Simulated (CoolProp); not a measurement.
A single-stage vapour-compression cycle with the fluid: evaporating at 319.15 K (dew point), condensing at 347.15 K (bubble point), superheat 0 K, subcooling 0 K, compressor efficiency 0.7, no pressure losses. The same conditions are run with several fluids, on thermodynamics alone (safety and materials aside).

Model: reference Helmholtz-energy equation of state of each fluid (cis-2-butene: Lemmon 2005; R1234ze(Z): Akasaka 2019; R1336mzz(Z): McLinden 2020; R22: Kamei 1995; dimethyl ether: Wu 2011; R141b: Lemmon 2006), in CoolProp.

| fluid | cooling COP | pressure ratio | discharge temperature (K) | refrigerating effect (kJ/kg) | volumetric capacity (kJ/m³) |
|---|---|---|---|---|---|
| cis-2-butene | 6.96 | 2.03 | 353.1 | 301 | 2830 |
| R1234ze(Z) | 6.88 | 2.14 | 351.9 | 153 | 2590 |
| R1336mzz(Z) | 6.82 | 2.33 | 347.2 | 122 | 1280 |
| R22 | 5.87 | 1.84 | 363.0 | 117 | 9090 |
| dimethyl ether | 6.64 | 1.90 | 357.9 | 291 | 6330 |
| R141b | 7.20 | 2.24 | 354.1 | 182 | 1370 |

The compression ends wet for: R1336mzz(Z).
